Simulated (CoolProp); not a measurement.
The fluid at 293.15 K and 0.102 MPa (gas) is heated at constant pressure to 347.6 K. The same conditions are run with several fluids, on thermodynamics alone (safety and materials aside).

Values from CoolProp's reference Helmholtz-energy equation of state of each fluid (R142b: Lemmon 2006; CHF3 (R23): Penoncello 2003; R115: Lemmon 2016; propylene: Lemmon 2013; R134a: Tillner-Roth 1994).

```
fluid       heat (kJ/kg)  final density (kg/m³)
----------  ------------  ---------------------
R142b               48.1                   3.60
CHF3 (R23)          41.8                   2.48
R115                40.7                   5.51
propylene           88.7                   1.50
R134a               48.2                   3.64
```
